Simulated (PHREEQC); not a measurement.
Dissolve 0.0012 mol SrCl2, 3e-05 mol NaOH and 0.063 mol ZnSO4 per kg of water at 25 °C. Closed to the air; pH follows from the charge balance.

Model: ion-association model, wateq4f.dat, run in PHREEQC.

```yaml
pH: 6.23
ionic_strength: 0.132 mol/kgw
total_alkalinity: 0.0300 meq/kg
```

```csv
species,molality,activity,log γ
Zn+2,0.0326,0.0120,-0.432
SO4-2,0.0267,0.00907,-0.470
ZnSO4,0.0248,0.0256,0.013
Zn(SO4)2-2,0.00548,0.00189,-0.463
Cl-,0.00232,0.00173,-0.129
Sr+2,0.000739,0.000269,-0.440
SrSO4,0.000461,0.000475,0.013
ZnCl+,7.48e-5,5.60e-5,-0.126
ZnOH+,2.94e-5,2.25e-5,-0.116
Na+,2.87e-5,2.20e-5,-0.116
NaSO4-,1.30e-6,9.99e-7,-0.113
ZnOHCl,1.14e-6,1.17e-6,0.013
H+,7.20e-7,5.86e-7,-0.089
HSO4-,6.82e-7,5.16e-7,-0.121
```

Precipitation was switched off in this run. Saturation is exceeded, for instance for Celestite; the values hold only as long as no solid forms.
